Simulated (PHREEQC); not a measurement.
0.67 g of hydrous ferric oxide (600 m²/g; 0.2 weak and 0.005 strong sites per Fe, Dzombak-Morel constants, diffuse double layer) in 1 kg of water with 0.05 mol/kgw of an inert sodium salt and 4.9e-06 mol NaAsO2, at 25 °C; the pH is set by adding NaOH or the inert anion's acid. No oxygen is let in. CO2 from the air is kept out. No solid was allowed to form.

Base run: PHREEQC, ion-association model, wateq4f.dat. Each further column changes one thing. The table gives As sorbed (%).

```tsv
pH	base	background salt from 0.05 to 0.005 mol/kgw	oxide from 0.67 to 3.4 g/kgw
3	93.2	98.5	98.5
3.75	98.2	99.4	99.6
4.12	98.9	99.5	99.8
4.88	99.4	99.6	99.9
5.25	99.5	99.6	99.9
6	99.6	99.7	99.9
6.75	99.7	99.7	99.9
7.12	99.7	99.7	99.9
7.88	99.6	99.6	99.9
8.25	99.6	99.6	99.9
9	99.4	99.4	99.9
```

The oxide is taken as insoluble; below pH 4 it would dissolve.
